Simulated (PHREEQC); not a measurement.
PHREEQC input (ion-association model, phreeqc.dat):

```
PHASES
  Fix_H+
    H+ = H+
    -log_k 0
SOLUTION 1
  temp 25
  units mol/kgw
  pH 7 charge
  Cl 0.001
  Na 0.001
END
SELECTED_OUTPUT 1
  -reset false
  -pH true
  -pe true
  -ionic_strength true
  -water true
  -totals Ba Cl Na S S(-2) S(6)
  -molalities H+ Na+ Ba+2 Cl- SO4-2 OH- O2 HSO4- S-2 HS-
    H2S NaOH NaSO4- BaOH+ BaSO4
  -equilibrium_phases Barite
PRINT
  -reset false
USE solution 1
EQUILIBRIUM_PHASES 1
  Fix_H+ -3 HCl 10
    -force_equality true
  Barite 0 0.05
  O2(g) -0.68 10
END
# ... the last block is repeated for the other 20 points of pH, with NaOH or the acid as the point needs
```

Selected output (columns that matter, 10 of 21 rows; pH added in front):

```
pH	mu	Ba	Cl	Na	S	m_H+	m_Na+	m_Ba+2	m_Cl-	m_SO4-2	m_OH-	m_HSO4-	Barite
3	0.0021084	1.5346e-05	0.0020498	0.001	1.5346e-05	0.0010486	0.00099994	1.5274e-05	0.0020498	1.4042e-05	1.0653e-11	1.1751e-06	0.049985
3.7	0.0012636	1.4247e-05	0.0012074	0.001	1.4247e-05	0.00020721	0.00099994	1.4175e-05	0.0012074	1.3877e-05	5.2801e-11	2.3922e-07	0.049986
4.4	0.0010968	1.4007e-05	0.0010413	0.001	1.4007e-05	4.1246e-05	0.00099994	1.3935e-05	0.0010413	1.3827e-05	2.6394e-10	4.7927e-08	0.049986
5.45	0.0010591	1.3951e-05	0.0010037	0.001	1.3951e-05	3.674e-06	0.00099994	1.3879e-05	0.0010037	1.3815e-05	2.9596e-09	4.2754e-09	0.049986
6.15	0.0010561	1.3947e-05	0.0010007	0.001	1.3947e-05	7.3303e-07	0.00099994	1.3875e-05	0.0010007	1.3814e-05	1.4832e-08	8.5312e-10	0.049986
6.85	0.0010555	1.3946e-05	0.0010001	0.001	1.3946e-05	1.4626e-07	0.00099994	1.3874e-05	0.0010001	1.3814e-05	7.4337e-08	1.7022e-10	0.049986
7.55	0.0010558	1.3946e-05	0.001	0.0010003	1.3946e-05	2.9182e-08	0.0010003	1.3874e-05	0.001	1.3814e-05	3.7257e-07	3.3964e-11	0.049986
8.6	0.0010596	1.395e-05	0.001	0.0010042	1.395e-05	2.601e-09	0.0010041	1.3878e-05	0.001	1.3818e-05	4.1806e-06	3.0273e-12	0.049986
9.3	0.0010764	1.3966e-05	0.001	0.001021	1.3966e-05	5.191e-10	0.0010209	1.3893e-05	0.001	1.3833e-05	2.0958e-05	6.0418e-13	0.049986
10	0.0011609	1.4045e-05	0.001	0.0011052	1.4045e-05	1.037e-10	0.0011051	1.3969e-05	0.001	1.3907e-05	0.00010518	1.2071e-13	0.049986
```
